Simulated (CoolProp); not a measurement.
The fluid at 215.86 K and 19.6 MPa is throttled through a valve to 7.95 MPa with no heat exchange. The same conditions are run with several fluids, on thermodynamics alone (safety and materials aside).

Model: reference Helmholtz-energy equation of state of each fluid (n-hexane: Thol 2019; R22: Kamei 1995; R236FA: Pan 2012; C2F6 (R116): Lemmon 2006; isopentane: Lemmon 2006), in CoolProp.

| fluid | temperature change (K) | final density (kg/m³) |
|---|---|---|
| n-hexane | (withheld) | 726 |
| R22 | +4.6 | 1460 |
| R236FA | +4.1 | 1610 |
| C2F6 (R116) | (withheld) | (withheld) |
| isopentane | (withheld) | 693 |

**Question.** Fill in the missing entries.

**Answer.** 
- n-hexane, temperature change (K): +6.0
- C2F6 (R116), temperature change (K): +3.6
- C2F6 (R116), final density (kg/m³): 1540
- isopentane, temperature change (K): +6.4
